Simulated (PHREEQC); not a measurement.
Part of a PHREEQC output (Pitzer model, pitzer.dat) (species under 1e-09 mol/kgw left out):

```
Initial solution 1.

-----------------------------Solution composition------------------------------

	Elements           Molality       Moles

	Fe                3.700e-03   3.700e-03
	S(6)              9.070e-02   9.070e-02

----------------------------Description of solution----------------------------

                                       pH  =   1.062      Charge balance
                                       pe  =   4.000
    Specific Conductance (µS/cm,  20°C)  = 33518
                        Density (g/cm³)  =   1.00443
                               Volume (L)  =   1.00464
                        Activity of water  =   0.997
                 Ionic strength (mol/kgw)  =   1.535e-01
                       Mass of water (kg)  =   1.000e+00
                 Total alkalinity (eq/kg)  =  -1.740e-01
                       Temperature (°C)  =  20.00
                  Electrical balance (eq)  =   1.939e-11
 Percent error, 100*(Cat-|An|)/(Cat+|An|)  =   0.00
                               Iterations  =  17
                         Gamma iterations  =   4
                      Osmotic coefficient  =   0.88055
                         Density of water  =   0.99820
                                  Total H  = 1.111864e+02
                                  Total O  = 5.586902e+01

----------------------------Distribution of species----------------------------

                                                    MacInnes  MacInnes
                                MacInnes       Log       Log       Log    mole V
   Species          Molality    Activity  Molality  Activity     Gamma  cm³/mol

   H+              1.129e-01   8.663e-02    -0.947    -1.062    -0.115      0.00
   H2O             5.551e+01   9.967e-01     1.744    -0.001     0.000     18.05
Fe            3.700e-03
   Fe+2            3.700e-03   1.109e-03    -2.432    -2.955    -0.523    -21.69
S(6)          9.070e-02
   HSO4-           6.114e-02   4.739e-02    -1.214    -1.324    -0.111     40.22
   SO4-2           2.956e-02   6.590e-03    -1.529    -2.181    -0.652     15.57

------------------------------Saturation indices-------------------------------

  Phase               SI** log IAP   log K(293 K,   1 atm)

  H2O(g)           -1.64     -0.00    1.63  H2O

**For a gas, SI = log10(fugacity). Fugacity = pressure * phi / 1 atm.
  For ideal gases, phi = 1.
```

Problem. What share of the S does its main species hold, and what mean charge does dissolved S carry?

Solution. HSO4- holds 67 % of the S; over all its species the charge per S is -1.33.

No solid was allowed to form. Rows of some solids may be left out of the saturation table. The pe isn't typed and stays at its default of 4, so the indices of metals, sulfur and redox gases mean little.
